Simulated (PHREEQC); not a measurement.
Predominance of Cu at 10 °C: total Cu 0.001 mol/kgw, Cl 0.0015, in an inert sodium salt; pH is set by adding NaOH or an inert acid, and the ionic strength runs from 0.0094 to 0.13 mol/kgw over the map. No CO2 enters from the air. The second axis is pe, inside the stability field of water, with full redox equilibrium. Only these solids could form: Tenorite, Atacamite, CuMetal, Cuprite, Nantokite.  Each point names the form that holds most of the Cu.

The numbers come from PHREEQC with the ion-association model, wateq4f.dat.

Task: Which form predominates at each of these points? (1) pH 12, pe 8 (Eh 0.45 V); (2) pH 8, pe -5.5 (Eh -0.31 V); (3) pH 1, pe 14 (Eh 0.79 V); (4) pH 13, pe -7 (Eh -0.39 V); (5) pH 8, pe 8 (Eh 0.45 V).

Result: (1) Tenorite (solid); (2) CuMetal (solid); (3) Cu+2; (4) CuMetal (solid); (5) Tenorite (solid).

Phases and species missing from the database can't appear, and slow reactions may keep a real system off this map. Constants without temperature data keep their 25 °C values here. Bromine and chlorine redox is not in the database.
